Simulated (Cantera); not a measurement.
Input (Python, Cantera) and output of one run.

```python
import numpy as np
import cantera as ct

gas_names = """
    NO2 O2
""".split()
cond_names = """
    Cr2N(s) CrN(s)
""".split()


# ... load() reads the species with a 1 bar reference pressure and builds the phases ...
species = {s.name: s for s in load("nasa_gas.yaml", gas_names) + load("nasa_condensed.yaml", cond_names)}
# Each term lists the table entries of one substance; the one whose range holds T is used.
reactions = {
    'NO2(g) + Cr2N = 2 CrN + O2(g)':
        [(-1, ['NO2']), (-1, ['Cr2N(s)']), (2, ['CrN(s)']), (1, ['O2'])],
}


def pick(names, T):
    return next(species[n] for n in names if species[n].thermo.min_temp <= T <= species[n].thermo.max_temp)


results = []
for label, terms in reactions.items():
    print(label)
    print("     T/K   dH/kJ  dS/(J/K)   dG/kJ   log10 K")
    for T in [300, 500, 600, 700, 800, 900, 1000, 1100, 1200]:
        used = [(nu, pick(names, T)) for nu, names in terms]
        dH = sum(nu * s.thermo.h(T) for nu, s in used) / 1e6
        dS = sum(nu * s.thermo.s(T) for nu, s in used) / 1e3
        dG = dH - T * dS / 1e3
        logK = -dG * 1e6 / (ct.gas_constant * T * np.log(10))
        results.append((label, T, dH, dS, dG, logK, [s.name for _, s in used]))
        print(f"{T:8g} {dH:8.1f} {dS:8.1f} {dG:8.1f} {logK:8.2f}")
```

It prints:

```
NO2(g) + Cr2N = 2 CrN + O2(g)
     T/K   dH/kJ  dS/(J/K)   dG/kJ   log10 K
     300   -143.2    -25.3   -135.6    23.61
     500   -139.9    -16.5   -131.6    13.75
     600   -139.1    -15.1   -130.1    11.32
     700   -138.6    -14.3   -128.6     9.60
     800   -138.3    -13.9   -127.2     8.30
     900   -138.2    -13.8   -125.8     7.30
    1000   -138.4    -14.0   -124.4     6.50
    1100   -138.7    -14.3   -123.0     5.84
    1200   -139.3    -14.8   -121.6     5.29
```

Cantera with NASA thermochemical tables; ideal gases at 1 bar, condensed phases pure. Condensed species are held in their standard states even where they would react or evaporate.
